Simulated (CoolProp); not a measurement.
A single-stage vapour-compression cycle with the fluid: evaporating at 272.15 K (dew point), condensing at 315.15 K (bubble point), superheat 8 K, subcooling 0 K, compressor efficiency 0.65, no pressure losses. The same conditions are run with several fluids, on thermodynamics alone (safety and materials aside).

Values from CoolProp's reference Helmholtz-energy equation of state of each fluid (R11: Jacobsen 1992; R142b: Lemmon 2006; 1-butene: Lemmon 2005; the fluoroketone C6F12O (FK-5-1-12): McLinden 2015; R124: de Vries 1995; vinyl chloride: Thol 2022).

```json
[
 {"fluid": "R11", "cooling COP": "3.61", "pressure ratio": "4.82", "discharge temperature (K)": "356.4", "refrigerating effect (kJ/kg)": "157", "volumetric capacity (kJ/m³)": "362"},
 {"fluid": "R142b", "cooling COP": "3.44", "pressure ratio": "3.97", "discharge temperature (K)": "343.7", "refrigerating effect (kJ/kg)": "169", "volumetric capacity (kJ/m³)": "1060"},
 {"fluid": "1-butene", "cooling COP": "3.46", "pressure ratio": "3.89", "discharge temperature (K)": "341.1", "refrigerating effect (kJ/kg)": "301", "volumetric capacity (kJ/m³)": "939"},
 {"fluid": "the fluoroketone C6F12O (FK-5-1-12)", "cooling COP": "2.94", "pressure ratio": "6.66", "discharge temperature (K)": "315.1", "refrigerating effect (kJ/kg)": "61.3", "volumetric capacity (kJ/m³)": "99.5"},
 {"fluid": "R124", "cooling COP": "3.33", "pressure ratio": "3.99", "discharge temperature (K)": "335.1", "refrigerating effect (kJ/kg)": "118", "volumetric capacity (kJ/m³)": "1140"},
 {"fluid": "vinyl chloride", "cooling COP": "3.53", "pressure ratio": "3.81", "discharge temperature (K)": "374.0", "refrigerating effect (kJ/kg)": "286", "volumetric capacity (kJ/m³)": "1330"}
]
```

The compression ends wet for: the fluoroketone C6F12O (FK-5-1-12).
